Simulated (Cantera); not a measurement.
Standard-state values (1 bar) from the NASA 1993 polynomials, evaluated with Cantera. Values are per mole of reaction as written; species without (g) are pure solids or liquids, kept so even where they would boil at 1 bar. NbO: taken at fixed stoichiometry.

3 H2(g) + 2 Nb2O5 = 4 NbO + 6 OH(g)

```csv
T (K),ΔH° (kJ),ΔS° (J/K),ΔG° (kJ),log10 K
425,…,…,…,…
475,2352.8,610.3,2062.9,-226.84
525,…,…,…,…
575,2349.0,603.1,2002.2,-181.88
625,2346.8,599.5,1972.1,-164.82
675,2344.5,596.0,1942.2,-150.30
725,…,…,…,…
775,2339.6,589.1,1883.0,-126.91
825,2337.0,585.9,1853.6,-117.36
```

What belongs in the gaps?


- 425, ΔH° (kJ): 2354.3
- 425, ΔS° (J/K): 613.6
- 425, ΔG° (kJ): 2093.5
- 425, log10 K: -257.29
- 525, ΔH° (kJ): 2351.0
- 525, ΔS° (J/K): 606.7
- 525, ΔG° (kJ): 2032.4
- 525, log10 K: -202.21
- 725, ΔH° (kJ): 2342.1
- 725, ΔS° (J/K): 592.5
- 725, ΔG° (kJ): 1912.5
- 725, log10 K: -137.79
